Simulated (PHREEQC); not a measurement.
Part of a PHREEQC output (ion-association model, phreeqc.dat) (species under 1e-09 mol/kgw left out):

```
Initial solution 1.

-----------------------------Solution composition------------------------------

	Elements           Molality       Moles

	Cl                1.280e-01   1.280e-01
	F                 9.100e-03   9.100e-03
	Fe(2)             6.400e-02   6.400e-02
	Na                9.100e-03   9.100e-03

----------------------------Description of solution----------------------------

                                       pH  =   6.087      Charge balance
                                       pe  =   4.000
    Specific Conductance (µS/cm,  20°C)  = 10891
                        Density (g/cm³)  =   1.00570
                               Volume (L)  =   1.00278
                        Activity of water  =   0.997
                 Ionic strength (mol/kgw)  =   1.916e-01
                       Mass of water (kg)  =   1.000e+00
                 Total alkalinity (eq/kg)  =   2.114e-17
                       Temperature (°C)  =  20.00
                  Electrical balance (eq)  =   2.108e-16
 Percent error, 100*(Cat-|An|)/(Cat+|An|)  =   0.00
                               Iterations  =   5
                                  Total H  = 1.110124e+02
                                  Total O  = 5.550622e+01

----------------------------Distribution of species----------------------------

                                               Log       Log       Log    mole V
   Species          Molality    Activity  Molality  Activity     Gamma  cm³/mol

   H+              1.023e-06   8.186e-07    -5.990    -6.087    -0.097      0.00
   OH-             1.170e-08   8.333e-09    -7.932    -8.079    -0.147     -3.76
   H2O             5.551e+01   9.965e-01     1.744    -0.002     0.000     18.05
Cl            1.280e-01
   Cl-             1.247e-01   8.987e-02    -0.904    -1.046    -0.142     18.27
   FeCl+           3.277e-03   2.458e-03    -2.485    -2.609    -0.125     (0)
F             9.100e-03
   F-              7.637e-03   5.439e-03    -2.117    -2.264    -0.147     -1.02
   FeF+            1.437e-03   1.078e-03    -2.843    -2.968    -0.125     (0)
   NaF             2.044e-05   2.136e-05    -4.690    -4.670     0.019      7.06
   HF              5.845e-06   6.108e-06    -5.233    -5.214     0.019     12.26
   HF2-            1.630e-07   1.222e-07    -6.788    -6.913    -0.125     22.17
Fe(2)         6.400e-02
   Fe+2            5.928e-02   1.981e-02    -1.227    -1.703    -0.476    -21.62
   FeCl+           3.277e-03   2.458e-03    -2.485    -2.609    -0.125     (0)
   FeF+            1.437e-03   1.078e-03    -2.843    -2.968    -0.125     (0)
   FeOH+           7.019e-06   5.216e-06    -5.154    -5.283    -0.129     (0)
Na            9.100e-03
   Na+             9.080e-03   6.825e-03    -2.042    -2.166    -0.124     -1.21
   NaF             2.044e-05   2.136e-05    -4.690    -4.670     0.019      7.06

------------------------------Saturation indices-------------------------------

  Phase               SI** log IAP   log K(293 K,   1 atm)

  H2(g)           -20.21    -23.30   -3.09  H2
  H2O(g)           -1.64     -0.00    1.63  H2O
  Halite           -4.78     -3.21    1.57  NaCl
  O2(g)           -44.57    -47.42   -2.85  O2

**For a gas, SI = log10(fugacity). Fugacity = pressure * phi / 1 atm.
  For ideal gases, phi = 1.
```

**Question.** What share of the Fe does its main species hold, and what mean charge does dissolved Fe carry?

**Answer.** Fe+2 holds 93 % of the Fe; over all its species the charge per Fe is 1.93.

No solid was allowed to form. Complexes and solids missing from the database can't appear. Fluoro complexes past AlF4- and FeF3 are missing from the database. Rows of some solids may be left out of the saturation table. The pe isn't typed and stays at its default of 4, so the indices of metals, sulfur and redox gases mean little.
